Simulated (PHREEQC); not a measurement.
Predominance of Cd at 25 °C: total Cd 0.005 mol/kgw, in an inert sodium salt; pH is set by adding NaOH or an inert acid, and the ionic strength runs from 0.13 to 0.65 mol/kgw over the map. No CO2 enters from the air. The second axis is log10 of total C(4) in mol/kgw; Cd is present as Cd, under 0.21 atm of O2. The run lets Cd(OH)2, Otavite precipitate or redissolve, and no other solid.  Each point names the form that holds most of the Cd.

Model: ion-association model, wateq4f.dat, run in PHREEQC.

```
log total C(4) | pH from 4 to 13 in steps of 0.75
    -1 | b c c c c c c c c c c a a
  -1.5 | b c c c c c c c c c c a a
    -2 | b b c c c c c c c c a a a
  -2.5 | b b c c c c c c c c a a a
    -3 | b b b b b b a a a a a a a
  -3.5 | b b b b b b a a a a a a a
    -4 | b b b b b b a a a a a a a
  -4.5 | b b b b b b a a a a a a a
    -5 | b b b b b b a a a a a a a
  -5.5 | b b b b b b a a a a a a a
    -6 | b b b b b b a a a a a a a
  -6.5 | b b b b b b a a a a a a a
    -7 | b b b b b b a a a a a a a
```

Key: a = Cd(OH)2 (solid), b = Cd+2, c = Otavite (solid).

Phases and species missing from the database can't appear, and slow reactions may keep a real system off this map.
